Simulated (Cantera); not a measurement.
What does this Cantera script print?

```python
import numpy as np
import cantera as ct

gas = ct.Solution("gri30.yaml")


def delay(T, t_max=10):
    gas.TPX = T, 1300000, {'C2H4': 1, 'O2': 4.35, 'N2': 24.3}
    reactor = ct.IdealGasConstPressureReactor(gas, clone=False)
    net = ct.ReactorNet([reactor])
    net.rtol, net.atol = 1e-8, 1e-16
    while net.time < t_max:
        t_old, T_old = net.time, reactor.T
        net.step()
        if reactor.T > T + 400:  # ignition: a rise of 400 K
            return t_old + (T + 400 - T_old) / (reactor.T - T_old) * (net.time - t_old)
    return np.nan


taus = []
for T in [1050, 1100, 1150, 1200, 1250, 1300, 1350, 1400, 1450, 1500]:
    taus.append(delay(T))
    print(f"T0 = {T:6g} K   tau = {taus[-1]:.4e} s")
```

Output:

```
T0 =   1050 K   tau = 4.0342e-02 s
T0 =   1100 K   tau = 1.3841e-02 s
T0 =   1150 K   tau = 4.3015e-03 s
T0 =   1200 K   tau = 1.2708e-03 s
T0 =   1250 K   tau = 3.9401e-04 s
T0 =   1300 K   tau = 1.3408e-04 s
T0 =   1350 K   tau = 4.8990e-05 s
T0 =   1400 K   tau = 2.0464e-05 s
T0 =   1450 K   tau = 1.0902e-05 s
T0 =   1500 K   tau = 6.9957e-06 s
```

Model: GRI-Mech 3.0 (53 species, 325 reactions), integrated in Cantera. GRI-Mech 3.0 was tuned for natural gas; its chemistry of ethylene as a main component is partial and can be far from experiment. The pressure lies above the range GRI-Mech 3.0 was tuned for (to about 10 atm).
